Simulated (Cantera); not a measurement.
## Reactions in the system Cr-N-O

Standard-state values (1 bar) from the NASA 1993 polynomials, evaluated with Cantera. Values are per mole of reaction as written; species without (g) are pure solids or liquids, kept so even where they would boil at 1 bar.

4 CrN + O₂(g) = 2 N₂O(g) + 4 Cr

| T (K) | ΔH° (kJ) | ΔS° (J/K) | ΔG° (kJ) | log10 K |
|---|---|---|---|---|
| 1125 | 613.2 | 142.6 | 452.8 | -21.03 |
| 1225 | 613.2 | 142.6 | 438.6 | -18.70 |
| 1325 | 613.9 | 143.1 | 424.3 | -16.73 |
| 1425 | 615.1 | 144.0 | 410.0 | -15.03 |
| 1525 | 617.0 | 145.3 | 395.5 | -13.55 |
| 1625 | 619.6 | 146.9 | 380.9 | -12.24 |
| 1725 | 622.9 | 148.8 | 366.1 | -11.09 |
